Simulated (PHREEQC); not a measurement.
Predominance of Al at 25 °C: total Al 8e-06 mol/kgw, in an inert sodium salt; pH is set by adding NaOH or an inert acid, and the ionic strength runs from 0.10 to 0.23 mol/kgw over the map. No CO2 enters from the air. The second axis is log10 of total F in mol/kgw; Al is present as Al, under 0.21 atm of O2. Solids allowed: Gibbsite. Others were left out.  Each point names the form that holds most of the Al.

The numbers come from PHREEQC with the ion-association model, wateq4f.dat.

```
log total F | pH from 1 to 9 in steps of 0.5
  -2.6 | 4  4  3  3  3  3  3  3  3  3  3  3  3  1  1  1  1
 -2.93 | 4  4  4  3  3  3  3  3  3  3  3  3  3  1  1  1  1
 -3.27 | 5  4  4  4  3  3  3  3  3  3  3  3  1  1  1  1  1
  -3.6 | 5  4  4  4  4  3  3  3  3  3  3  1  1  1  1  1  1
 -3.93 | 5  5  4  4  4  4  4  4  4  4  4  1  1  1  1  1  1
 -4.27 | 5  5  5  4  4  4  4  4  4  4  1  1  1  1  1  1  1
  -4.6 | 2  5  5  5  4  4  4  4  4  4  1  1  1  1  1  1  1
 -4.93 | 2  2  5  5  5  5  5  5  5  1  1  1  1  1  1  1  1
 -5.27 | 2  2  2  2  5  5  5  5  1  1  1  1  1  1  1  1  1
  -5.6 | 2  2  2  2  2  2  2  2  1  1  1  1  1  1  1  1  1
 -5.93 | 2  2  2  2  2  2  2  2  1  1  1  1  1  1  1  1  1
 -6.27 | 2  2  2  2  2  2  2  2  1  1  1  1  1  1  1  1  1
  -6.6 | 2  2  2  2  2  2  2  2  1  1  1  1  1  1  1  1  1
```

Key: 1 = Gibbsite (solid), 2 = Al+3, 3 = AlF3 (aq), 4 = AlF2+, 5 = AlF+2.

Phases and species missing from the database can't appear, and slow reactions may keep a real system off this map. Fluoro complexes past AlF4- and FeF3 are missing from the database.
